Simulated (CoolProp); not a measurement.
The fluid at 342.34 K and 0.122 MPa expands adiabatically to 0.0147 MPa with isentropic efficiency 0.7. The same conditions are run with several fluids, on thermodynamics alone (safety and materials aside).

The numbers come from the reference Helmholtz-energy equation of state of each fluid (acetone: Lemmon 2006; R1336mzz(E): Akasaka 2023; fluoroethane (R161): Wu 2012; ethylene: Smukala 2000; R1233zd(E): Akasaka 2022) in CoolProp.

Rank acetone, R1336mzz(E), fluoroethane (R161), ethylene, R1233zd(E) by work (kJ/kg), highest first.

ethylene (123), fluoroethane (R161) (75.6), acetone (62.7), R1233zd(E) (29.3), R1336mzz(E) (23.7)

```json
[
 {"fluid": "acetone", "final temperature (K)": "288.9", "final density (kg/m³)": "0.361"},
 {"fluid": "R1336mzz(E)", "final temperature (K)": "312.4", "final density (kg/m³)": "0.933"},
 {"fluid": "fluoroethane (R161)", "final temperature (K)": "281.8", "final density (kg/m³)": "0.302"},
 {"fluid": "ethylene", "final temperature (K)": "261.9", "final density (kg/m³)": "0.190"},
 {"fluid": "R1233zd(E)", "final temperature (K)": "304.5", "final density (kg/m³)": "0.761"}
]
```
